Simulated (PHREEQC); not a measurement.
PHREEQC input (ion-association model, wateq4f.dat):

```
SOLUTION 1
  temp 25
  units mol/kgw
  pH 7 charge
  N(5) 0.24
  Cu(2) 0.12
  S(6) 0.00018
  Cl 0.00022
  K 0.00022
  Ca 0.02
END
```

Output (species under 1e-12 mol/kgw left out):

```
Initial solution 1.

-----------------------------Solution composition------------------------------

	Elements           Molality       Moles

	Ca                2.000e-02   2.000e-02
	Cl                2.200e-04   2.200e-04
	Cu(2)             1.200e-01   1.200e-01
	K                 2.200e-04   2.200e-04
	N(5)              2.400e-01   2.400e-01
	S(6)              1.800e-04   1.800e-04

----------------------------Description of solution----------------------------

                                       pH  =   5.712      Charge balance
                                       pe  =   4.000
                        Activity of water  =   0.994
                 Ionic strength (mol/kgw)  =   3.604e-01
                       Mass of water (kg)  =   1.000e+00
                 Total alkalinity (eq/kg)  =   3.964e-02
                       Temperature (°C)  =  25.00
                  Electrical balance (eq)  =  -4.094e-13
 Percent error, 100*(Cat-|An|)/(Cat+|An|)  =  -0.00
                               Iterations  =   9
                                  Total H  = 1.110521e+02
                                  Total O  = 5.626658e+01

----------------------------Distribution of species----------------------------

                                               Log       Log       Log    mole V
   Species          Molality    Activity  Molality  Activity     Gamma  cm³/mol

   H+              2.502e-06   1.941e-06    -5.602    -5.712    -0.110      0.00
   OH-             7.780e-09   5.127e-09    -8.109    -8.290    -0.181     (0)
   H2O             5.551e+01   9.939e-01     1.744    -0.003     0.000     18.07
Ca            2.000e-02
   Ca+2            1.998e-02   5.538e-03    -1.699    -2.257    -0.557     (0)
   CaSO4           1.938e-05   2.106e-05    -4.713    -4.677     0.036     (0)
   CaOH+           6.501e-10   4.707e-10    -9.187    -9.327    -0.140     (0)
   CaHSO4+         3.276e-10   2.394e-10    -9.485    -9.621    -0.136     (0)
Cl            2.200e-04
   Cl-             2.078e-04   1.386e-04    -3.682    -3.858    -0.176     (0)
   CuCl+           1.222e-05   8.241e-06    -4.913    -5.084    -0.171     (0)
   CuCl2           5.647e-10   6.135e-10    -9.248    -9.212     0.036     (0)
Cu(2)         1.200e-01
   Cu+2            8.038e-02   2.209e-02    -1.095    -1.656    -0.561     (0)
   Cu2(OH)2+2      1.963e-02   5.599e-03    -1.707    -2.252    -0.545     (0)
   CuOH+           1.678e-04   1.131e-04    -3.775    -3.946    -0.171     (0)
   Cu(OH)2         1.114e-04   1.210e-04    -3.953    -3.917     0.036     (0)
   CuSO4           7.909e-05   8.593e-05    -4.102    -4.066     0.036     (0)
   CuCl+           1.222e-05   8.241e-06    -4.913    -5.084    -0.171     (0)
   CuCl2           5.647e-10   6.135e-10    -9.248    -9.212     0.036     (0)
   Cu(OH)3-        5.111e-12   3.735e-12   -11.292   -11.428    -0.136     (0)
K             2.200e-04
   K+              2.200e-04   1.468e-04    -3.658    -3.833    -0.176     (0)
   KSO4-           2.765e-08   1.965e-08    -7.558    -7.707    -0.148     (0)
N(5)          2.400e-01
   NO3-            2.400e-01   1.541e-01    -0.620    -0.812    -0.192     (0)
S(6)          1.800e-04
   SO4-2           8.150e-05   1.906e-05    -4.089    -4.720    -0.631     (0)
   CuSO4           7.909e-05   8.593e-05    -4.102    -4.066     0.036     (0)
   CaSO4           1.938e-05   2.106e-05    -4.713    -4.677     0.036     (0)
   KSO4-           2.765e-08   1.965e-08    -7.558    -7.707    -0.148     (0)
   HSO4-           5.224e-09   3.595e-09    -8.282    -8.444    -0.162     (0)
   CaHSO4+         3.276e-10   2.394e-10    -9.485    -9.621    -0.136     (0)

------------------------------Saturation indices-------------------------------

  Phase               SI** log IAP   log K(298 K,   1 atm)

  Antlerite         4.86     13.15    8.29  Cu3(OH)4SO4
  Atacamite         2.62      9.96    7.34  Cu2(OH)3Cl
  Brochantite       7.57     22.91   15.34  Cu4(OH)6SO4
  Chalcanthite     -3.75     -6.39   -2.64  CuSO4:5H2O
  Cu(OH)2           1.12      9.76    8.64  Cu(OH)2
  Cu2(OH)3NO3       3.76     13.00    9.24  Cu2(OH)3NO3
  CuOCuSO4         -8.14      3.39   11.53  CuO:CuSO4
  CuSO4            -9.39     -6.38    3.01  CuSO4
  Gypsum           -2.40     -6.98   -4.58  CaSO4:2H2O
  H2(g)           -19.42    -22.57   -3.15  H2
  H2O(g)           -1.51     -0.00    1.51  H2O
  Langite           6.12     22.91   16.79  Cu4(OH)6SO4:H2O
  Melanothallite  -13.10     -9.37    3.73  CuCl2
  O2(g)           -44.34    -47.24   -2.89  O2
  Portlandite     -13.64      9.16   22.80  Ca(OH)2
  Tenorite          2.15      9.77    7.62  CuO

**For a gas, SI = log10(fugacity). Fugacity = pressure * phi / 1 atm.
  For ideal gases, phi = 1.
```

This is a speciation only: nothing precipitates in the calculation. Saturation is exceeded, for instance for Brochantite, Cu2(OH)3NO3; the values hold only as long as no solid forms. Rows of some solids may be left out of the saturation table. The pe isn't typed and stays at its default of 4, so the indices of metals, sulfur and redox gases mean little.
